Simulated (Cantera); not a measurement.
Input: 1 mol CHF3, a varied amount of CH4, 0.16 mol H2, at 2050 K and 47.0 Pa.

Points: n(CH4) (mol) = 0.0088, 0.012, 0.016, 0.021, 0.028, 0.037, 0.05, 0.067, 0.09, 0.12, 0.16, 0.21, 0.29.

Cantera's Mixture.equilibrate('TP', solver="vcs", rtol=1e-11, max_steps=5000) on the NASA tables stopped like this:

```
ERROR: FAILURE its = 5001!

*******************************************************************************
CanteraError thrown by MultiPhase::equilibrate:
VCS solver failed. Return code: -1
*******************************************************************************
```

Problem. What got this run through?

Solution. Several could match; the one computed here: The failure is numerical, not chemical. The same input converged with solver="gibbs", rtol=1e-10, max_steps=50000, and the result passed a check of the equilibrium conditions:
```
T = 2050 K  P = 47 Pa  n(CH4) = 0.0088 mol  gas = 2.383 mol
   x: HF 5.686e-01  F 2.455e-01  CF2 1.461e-01  CF4 3.603e-02  CF3 2.267e-03  CF 1.449e-03  H 1.271e-05
   condensed (mol): C(gr) 0.5657
T = 2050 K  P = 47 Pa  n(CH4) = 0.012 mol  gas = 2.391 mol
   x: HF 5.722e-01  F 2.442e-01  CF2 1.446e-01  CF4 3.528e-02  CF3 2.232e-03  CF 1.441e-03  H 1.286e-05
   condensed (mol): C(gr) 0.5731
T = 2050 K  P = 47 Pa  n(CH4) = 0.016 mol  gas = 2.4 mol
   x: HF 5.767e-01  F 2.426e-01  CF2 1.427e-01  CF4 3.436e-02  CF3 2.188e-03  CF 1.432e-03  H 1.305e-05
   condensed (mol): C(gr) 0.5824
T = 2050 K  P = 47 Pa  n(CH4) = 0.021 mol  gas = 2.411 mol
   x: HF 5.823e-01  F 2.406e-01  CF2 1.403e-01  CF4 3.323e-02  CF3 2.133e-03  CF 1.420e-03  H 1.329e-05
   condensed (mol): C(gr) 0.5939
T = 2050 K  P = 47 Pa  n(CH4) = 0.028 mol  gas = 2.427 mol
   x: HF 5.901e-01  F 2.377e-01  CF2 1.371e-01  CF4 3.168e-02  CF3 2.059e-03  CF 1.403e-03  H 1.362e-05
   condensed (mol): C(gr) 0.6101
T = 2050 K  P = 47 Pa  n(CH4) = 0.037 mol  gas = 2.447 mol
   x: HF 6.000e-01  F 2.340e-01  CF2 1.329e-01  CF4 2.977e-02  CF3 1.965e-03  CF 1.382e-03  H 1.407e-05
   condensed (mol): C(gr) 0.6309
T = 2050 K  P = 47 Pa  n(CH4) = 0.05 mol  gas = 2.475 mol
   x: HF 6.141e-01  F 2.287e-01  CF2 1.269e-01  CF4 2.715e-02  CF3 1.834e-03  CF 1.350e-03  H 1.474e-05
   condensed (mol): C(gr) 0.6609
T = 2050 K  P = 47 Pa  n(CH4) = 0.067 mol  gas = 2.512 mol
   x: HF 6.322e-01  F 2.217e-01  CF2 1.192e-01  CF4 2.396e-02  CF3 1.669e-03  CF 1.308e-03  H 1.565e-05
   condensed (mol): C(gr) 0.7
T = 2050 K  P = 47 Pa  n(CH4) = 0.09 mol  gas = 2.56 mol
   x: HF 6.563e-01  F 2.120e-01  CF2 1.090e-01  CF4 2.003e-02  CF3 1.460e-03  CF 1.251e-03  H 1.699e-05
   condensed (mol): C(gr) 0.7528
T = 2050 K  P = 47 Pa  n(CH4) = 0.12 mol  gas = 2.62 mol
   x: HF 6.870e-01  F 1.990e-01  CF2 9.603e-02  CF4 1.555e-02  CF3 1.208e-03  CF 1.175e-03  H 1.895e-05
   condensed (mol): C(gr) 0.8214
T = 2050 K  P = 47 Pa  n(CH4) = 0.16 mol  gas = 2.695 mol
   x: HF 7.271e-01  F 1.809e-01  CF2 7.935e-02  CF4 1.062e-02  CF 1.068e-03  CF3 9.071e-04  H 2.206e-05
   condensed (mol): C(gr) 0.9122
T = 2050 K  P = 47 Pa  n(CH4) = 0.21 mol  gas = 2.782 mol
   x: HF 7.765e-01  F 1.566e-01  CF2 5.945e-02  CF4 5.962e-03  CF 9.242e-04  CF3 5.882e-04  H 2.722e-05
   condensed (mol): C(gr) 1.024
T = 2050 K  P = 47 Pa  n(CH4) = 0.29 mol  gas = 2.898 mol
   x: HF 8.557e-01  F 1.116e-01  CF2 3.021e-02  CF4 1.539e-03  CF 6.588e-04  CF3 2.131e-04  H 4.208e-05
   condensed (mol): C(gr) 1.195
```

The gas is ideal and each condensed phase is pure. Gases not in the tables: C2F6 and larger saturated fluorocarbons.
